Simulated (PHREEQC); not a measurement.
NaOH is added in steps, without added water, to 1 kg of water holding 55 mmol/kgw H2SO4, 0.22 mmol/kgw CuSO4 and 110 mmol/kgw MnSO4, at 25 °C. No oxygen is let in. No CO2 enters from the air. Solids allowed: Pyrochroite, Cu(OH)2, Brochantite, Antlerite, Mirabilite, Chalcanthite. Others were left out.

Base run: PHREEQC, ion-association model, wateq4f.dat. Each further column changes one thing. The table gives pH.

```
NaOH added (mol)   base  CuSO4 replaced by Al2(SO4)3 at the same molality  CuSO4 from 0.00022 to 0.000198 mol/kgw  0.03 mol/kgw CO2 added  no solid may form
----------------  -----  ------------------------------------------------  --------------------------------------  ----------------------  -----------------
0                  1.46                                              1.46                                    1.46                    1.46               1.46
0.05625            1.85                                              1.85                                    1.85                    1.85               1.85
0.1013             2.70                                              2.70                                    2.70                    2.70               2.70
0.1575             8.57                                              8.57                                    8.57                    4.84         (withheld)
0.2025             8.65                                              8.64                                    8.65                    8.65              11.60
0.2587             8.78                                              8.77                                    8.78                    8.78              11.88
0.3038             9.00                                              8.99                                    9.00                    9.00         (withheld)
0.36              12.28                                             12.26                                   12.28              (withheld)         (withheld)
```

What belongs in the gaps?


- 0.1575, no solid may form: 11.15
- 0.3038, no solid may form: 12.02
- 0.36, 0.03 mol/kgw CO2 added: 11.69
- 0.36, no solid may form: 12.18

The database's constant for dissolved Cu(OH)2 is higher than later reviews accept.  In at least one series the solution becomes supersaturated in solids that the run did not let form, among them Pyrochroite, Cu(OH)2, Brochantite, Antlerite. Solids allowed in the column 'CuSO4 replaced by Al2(SO4)3 at the same molality': Boehmite, Pyrochroite, Basaluminite, Mirabilite. Solids allowed in the column '0.03 mol/kgw CO2 added': Rhodochrosite, Pyrochroite, Cu(OH)2, Malachite, Brochantite, Antlerite, Mirabilite, Chalcanthite, Nahcolite, Natron.
